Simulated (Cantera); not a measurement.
A perfectly stirred reactor is fed with C2H6 : O2 : N2 = 1 : 2.92 : 11 (molar parts), equivalence ratio 1.2, at 0.247 atm; it is adiabatic with a 525 K inlet, and is followed from long to short residence time, starting on the burning branch (τ in s: 0.064, 0.019, 0.0058, 0.0017, 0.00053, 0.00016, 4.8e-05, 1.4e-05, 4.3e-06).

Computed with Cantera and GRI-Mech 3.0 (53 species, 325 reactions).

### Question
What does this change do: inlet temperature 525 to 450 K?

### Answer
```csv
quantity,before,after
"blow-out, bracketed by the residence times tried","burning at 0.530 ms, out at 0.160 ms","burning at 0.530 ms, out at 0.160 ms"
x(C2H6) at τ = 64.0 ms,7.46e-7,8.75e-7
x(O2) at τ = 64.0 ms,0.00325,0.00295
x(CO) at τ = 64.0 ms,0.0559,0.0550
x(NO) at τ = 64.0 ms,0.000714,0.000585
x(C2H4) at τ = 64.0 ms,7.93e-7,9.38e-7
x(C2H6) at τ = 0.530 ms,8.44e-5,9.78e-5
x(O2) at τ = 0.530 ms,0.0129,0.0130
x(CO) at τ = 0.530 ms,0.0653,0.0650
x(NO) at τ = 0.530 ms,0.000134,0.000119
x(C2H4) at τ = 0.530 ms,4.51e-5,5.26e-5
```
